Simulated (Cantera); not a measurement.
A closed system holds: 1 mol Si₃N₄, a varied amount of CO₂, 330 mol N₂, at 10.0 mbar.

Equilibrium computed with Cantera from the NASA thermochemical tables; the gas is ideal and each condensed phase is pure. Candidate condensed phases: C, Si, SiC, SiO₂, Si₂N₂O, Si₃N₄; 34 gas species. Mutual solubility and eutectic melting of coexisting phases are not modelled. The tables hold silica as quartz up to 1696 K and as liquid above; real silica turns to tridymite and cristobalite and melts near 1996 K. Rates play no part.

Stable condensed phases, one row left out:

```
T in °C \ n(CO₂) in mol
          0.5 0.93  1.4  1.8  2.2  2.6  3.1  3.5
   1300     A    B    B    C    C    C    D    D
   1250     A    B    B    C    D    D    D    D
   1200     A    B    B    D    D    D    D    D
   1150     A    E    F    D    D    D    D    D
   1050     G    F    F    D    D    D    D    D
   1000     G    F    F    D    D    D    D    D
    950     G    F    F    D    D    D    D    D
    900     G    F    F    D    D    D    D    D
    850     G    F    F    D    D    D    D    D
    800     G    F    F    D    D    D    D    D
```

A: SiC + Si₂N₂O + Si₃N₄; B: SiC + Si₂N₂O; C: Si₂N₂O; D: SiO₂ + Si₂N₂O; E: C + SiC + Si₂N₂O; F: C + Si₂N₂O; G: C + Si₂N₂O + Si₃N₄.

Give the row for 1100 °C.

0.5: SiC + Si₂N₂O + Si₃N₄; 0.93: C + Si₂N₂O; 1.4: C + Si₂N₂O; 1.8: SiO₂ + Si₂N₂O; 2.2: SiO₂ + Si₂N₂O; 2.6: SiO₂ + Si₂N₂O; 3.1: SiO₂ + Si₂N₂O; 3.5: SiO₂ + Si₂N₂O.
